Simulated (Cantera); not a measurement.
Source: NASA polynomial tables (part measured, part estimated), evaluated in Cantera. Values are per mole of reaction as written; species without (g) are pure solids or liquids, kept so even where they would boil at 1 bar.

Mg + Cl2(g) → MgCl2(g), with ΔH° = -392.5 kJ and ΔS° = 21.4 J/K at 300 K.

**Question.** How far is the shortcut ΔG° ≈ ΔH°(300 K) − T·ΔS°(300 K) from the full temperature-dependent value at 400, 500, 600, 700, 800, 900, 1000, 1100 K?

**Answer.** 
```
T (K)  shortcut (kJ)  full (kJ)  difference (kJ)  difference in log10 K  condensed phases
-----  -------------  ---------  ---------------  ---------------------  ----------------
400           -401.0     -401.0              0.0                   0.00             Mg(s)
500           -403.2     -403.1             -0.1                   0.01             Mg(s)
600           -405.3     -405.0             -0.3                   0.02             Mg(s)
700           -407.5     -407.0             -0.5                   0.04             Mg(s)
800           -409.6     -408.8             -0.8                   0.05             Mg(s)
900           -411.7     -410.6             -1.2                   0.07             Mg(s)
1000          -413.9     -411.5             -2.3                   0.12             Mg(l)
1100          -416.0     -412.2             -3.8                   0.18             Mg(l)
```
The shortcut ignores heat capacities and the phase changes listed.
